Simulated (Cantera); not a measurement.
Mixture: 3.32 % C2H4, 20.3 % O2, 76.4 % N2, at 0.661 atm, adiabatic and at constant pressure. Ignition delay is the time to a rise of 400 K.

Model: GRI-Mech 3.0 (53 species, 325 reactions), integrated in Cantera. GRI-Mech 3.0 was tuned for natural gas; its chemistry of ethylene as a main component is partial and can be far from experiment. Where the delays flatten at high temperature, the 400 K rule measures the pace of heat release, not the induction time.

Q: Predict: delay at 1298 K; delay at 1448 K; delay at 1598 K; delay at 1748 K; delay at 1898 K; apparent activation energy between 1823 and 1973 K.

A: 
| Quantity | Value |
|---|---|
| delay at 1298 K | 0.171 ms |
| delay at 1448 K | 77.2 µs |
| delay at 1598 K | 43.9 µs |
| delay at 1748 K | 28.0 µs |
| delay at 1898 K | 19.2 µs |
| apparent activation energy between 1823 and 1973 K | 69 kJ/mol |
